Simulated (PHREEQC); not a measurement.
TMAH is added in steps, without added water, to 1 kg of water holding 0.0065 mol/kgw NaHSO4, 0.00082 mol/kgw Na2HPO4 and 9.2e-05 mol/kgw NaCl, at 25 °C. O2 is buffered at 0.21 atm. The system is closed to CO2. Only these solids could form: Halite.

Base run: PHREEQC, ion-association model, phreeqc.dat. Each further column changes one thing. The table gives HPO4-2 (mol/kgw).

```tsv
TMAH added (mol)	base	Davies equation for every ion	Debye-Hückel limiting law	all activity coefficients set to 1	database wateq4f.dat
0	1.36e-8	1.40e-8	1.53e-8	___	1.36e-8
0.00072	1.64e-8	1.69e-8	1.85e-8	1.08e-8	1.64e-8
0.00144	2.04e-8	2.09e-8	2.28e-8	1.35e-8	2.04e-8
0.00216	2.60e-8	2.67e-8	2.91e-8	1.74e-8	2.60e-8
0.00288	3.48e-8	3.56e-8	___	2.35e-8	3.48e-8
0.0036	4.98e-8	5.10e-8	5.55e-8	3.39e-8	4.98e-8
0.00432	8.13e-8	8.31e-8	9.04e-8	5.59e-8	8.12e-8
0.00504	1.85e-7	1.89e-7	2.05e-7	1.28e-7	1.84e-7
0.00576	8.06e-5	8.07e-5	8.09e-5	7.97e-5	8.06e-5
0.00648	0.000788	0.000788	0.000789	0.000782	0.000788
0.0072	0.000771	0.000772	___	0.000784	0.000773
```

**Question.** Some entries are withheld; supply them.

**Answer.** 
- 0, all activity coefficients set to 1: 8.86e-9
- 0.00288, Debye-Hückel limiting law: 3.88e-8
- 0.0072, Debye-Hückel limiting law: 0.000768

(CH3)4N+ isn't in the database: it is added as a free cation with an ion size of 4 Å. H3PO4, which wateq4f.dat lacks, is added to it with the constant of phreeqc.dat. phreeqc.dat and wateq4f.dat share most of their constants, so their agreement is no independent check. Solids allowed in the column 'database wateq4f.dat': Halite, Mirabilite.
